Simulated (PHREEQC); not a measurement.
Part of a PHREEQC output (ion-association model, phreeqc.dat) (species under 1e-09 mol/kgw left out):

```
Initial solution 1.

-----------------------------Solution composition------------------------------

	Elements           Molality       Moles

	K                 4.100e-02   4.100e-02
	Si                9.500e-04   9.500e-04

----------------------------Description of solution----------------------------

                                       pH  =  12.511      Charge balance
                                       pe  =   4.000
    Specific Conductance (µS/cm,  25°C)  = 9580
                        Density (g/cm³)  =   0.99917
                               Volume (L)  =   1.00321
                        Activity of water  =   0.999
                 Ionic strength (mol/kgw)  =   4.126e-02
                       Mass of water (kg)  =   1.000e+00
                 Total alkalinity (eq/kg)  =   4.100e-02
                       Temperature (°C)  =  25.00
                  Electrical balance (eq)  =   2.776e-17
 Percent error, 100*(Cat-|An|)/(Cat+|An|)  =   0.00
                               Iterations  =  10
                                  Total H  = 1.110548e+02
                                  Total O  = 5.554981e+01

----------------------------Distribution of species----------------------------

                                               Log       Log       Log    mole V
   Species          Molality    Activity  Molality  Activity     Gamma  cm³/mol

   OH-             3.980e-02   3.280e-02    -1.400    -1.484    -0.084     -3.90
   H2O             5.551e+01   9.986e-01     1.744    -0.001     0.000     18.07
K             4.100e-02
   K+              4.100e-02   3.384e-02    -1.387    -1.471    -0.083      9.15
Si            9.500e-04
   H3SiO4-         6.932e-04   5.742e-04    -3.159    -3.241    -0.082     28.14
   H2SiO4-2        2.556e-04   1.268e-04    -3.592    -3.897    -0.305     (0)
   H4SiO4          1.189e-06   1.200e-06    -5.925    -5.921     0.004     52.08

------------------------------Saturation indices-------------------------------

  Phase               SI** log IAP   log K(298 K,   1 atm)

  Chalcedony       -2.37     -5.92   -3.55  SiO2
  H2(g)           -33.07    -36.17   -3.10  H2
  H2O(g)           -1.50     -0.00    1.50  H2O
  O2(g)           -17.14    -20.04   -2.89  O2
  Quartz           -1.94     -5.92   -3.98  SiO2
  SiO2(a)          -3.21     -5.92   -2.71  SiO2

**For a gas, SI = log10(fugacity). Fugacity = pressure * phi / 1 atm.
  For ideal gases, phi = 1.
```

What share of the Si does its main species hold, and what mean charge does dissolved Si carry?

H3SiO4- holds 73 % of the Si; over all its species the charge per Si is -1.27.

Precipitation was switched off in this run. Rows of some solids may be left out of the saturation table. The pe isn't typed and stays at its default of 4, so the indices of metals, sulfur and redox gases mean little.
